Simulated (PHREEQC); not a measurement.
PHREEQC input (ion-association model, phreeqc.dat):

```
SOLUTION 1
  temp 20
  units mol/kgw
  pH 7 charge
  Cl 0.096
  Mg 0.048
  S(6) 0.0003
  Na 0.0006
  C(4) 1 CO2(g) 0
END
```

Output:

```
Initial solution 1.

-----------------------------Solution composition------------------------------

	Elements           Molality       Moles

	C(4)              3.789e-02   3.789e-02  Equilibrium with CO2(g)
	Cl                9.600e-02   9.600e-02
	Mg                4.800e-02   4.800e-02
	Na                6.000e-04   6.000e-04
	S(6)              3.000e-04   3.000e-04

----------------------------Description of solution----------------------------

                                       pH  =   3.844      Charge balance
                                       pe  =   4.000
    Specific Conductance (µS/cm,  20°C)  = 8333
                        Density (g/cm³)  =   1.00243
                               Volume (L)  =   1.00385
                        Activity of water  =   0.997
                 Ionic strength (mol/kgw)  =   1.444e-01
                       Mass of water (kg)  =   1.000e+00
                 Total alkalinity (eq/kg)  =  -8.132e-18
                       Total CO2 (mol/kg)  =   3.789e-02
                       Temperature (°C)  =  20.00
                  Electrical balance (eq)  =   5.258e-18
 Percent error, 100*(Cat-|An|)/(Cat+|An|)  =   0.00
                               Iterations  =  12
                                  Total H  = 1.110128e+02
                                  Total O  = 5.558337e+01

----------------------------Distribution of species----------------------------

                                               Log       Log       Log    mole V
   Species          Molality    Activity  Molality  Activity     Gamma  cm³/mol

   H+              1.766e-04   1.434e-04    -3.753    -3.844    -0.091      0.00
   OH-             6.477e-11   4.760e-11   -10.189   -10.322    -0.134     -3.86
   H2O             5.551e+01   9.969e-01     1.744    -0.001     0.000     18.05
C(4)          3.789e-02
   CO2             3.766e-02   3.894e-02    -1.424    -1.410     0.014     34.19
   HCO3-           1.464e-04   1.124e-04    -3.834    -3.949    -0.115     24.94
   MgHCO3+         3.096e-05   2.304e-05    -4.509    -4.638    -0.128      5.53
   (CO2)2          2.271e-05   2.348e-05    -4.644    -4.629     0.014     68.37
   NaHCO3          2.892e-08   2.990e-08    -7.539    -7.524     0.014      1.80
   MgCO3           5.042e-10   5.212e-10    -9.297    -9.283     0.014    -17.08
   CO3-2           9.511e-11   3.301e-11   -10.022   -10.481    -0.460     -4.37
   NaCO3-          2.864e-13   2.186e-13   -12.543   -12.660    -0.117     -0.57
Cl            9.600e-02
   Cl-             9.600e-02   7.118e-02    -1.018    -1.148    -0.130     18.22
H(0)          2.962e-19
   H2              1.481e-19   1.531e-19   -18.829   -18.815     0.014     28.61
Mg            4.800e-02
   Mg+2            4.781e-02   1.787e-02    -1.321    -1.748    -0.427    -20.87
   MgSO4           1.618e-04   1.673e-04    -3.791    -3.777     0.014      5.63
   MgHCO3+         3.096e-05   2.304e-05    -4.509    -4.638    -0.128      5.53
   MgCO3           5.042e-10   5.212e-10    -9.297    -9.283     0.014    -17.08
   MgOH+           3.640e-10   2.850e-10    -9.439    -9.545    -0.106     (0)
Na            6.000e-04
   Na+             5.998e-04   4.597e-04    -3.222    -3.338    -0.116     -1.28
   NaSO4-          1.323e-07   1.015e-07    -6.878    -6.993    -0.115     16.99
   NaHCO3          2.892e-08   2.990e-08    -7.539    -7.524     0.014      1.80
   NaCO3-          2.864e-13   2.186e-13   -12.543   -12.660    -0.117     -0.57
   NaOH            2.116e-24   2.188e-24   -23.674   -23.660     0.014     (0)
O(0)          0.000e+00
   O2              0.000e+00   0.000e+00   -56.408   -56.394     0.014     29.98
S(6)          3.000e-04
   MgSO4           1.618e-04   1.673e-04    -3.791    -3.777     0.014      5.63
   SO4-2           1.373e-04   4.552e-05    -3.862    -4.342    -0.480     15.05
   HSO4-           7.472e-07   5.702e-07    -6.127    -6.244    -0.117     40.21
   NaSO4-          1.323e-07   1.015e-07    -6.878    -6.993    -0.115     16.99

------------------------------Saturation indices-------------------------------

  Phase               SI** log IAP   log K(293 K,   1 atm)

  CO2(g)           -0.00     -1.41   -1.41  CO2	 Pressure   1.0 atm, phi 0.994
  H2(g)           -15.73    -18.82   -3.09  H2
  H2O(g)           -1.63     -0.00    1.63  H2O
  Halite           -6.05     -4.49    1.57  NaCl
  O2(g)           -53.54    -56.39   -2.85  O2

**For a gas, SI = log10(fugacity). Fugacity = pressure * phi / 1 atm.
  For ideal gases, phi = 1.
```

This is a speciation only: nothing precipitates in the calculation. Rows of some solids may be left out of the saturation table. The pe isn't typed and stays at its default of 4, so the indices of metals, sulfur and redox gases mean little.
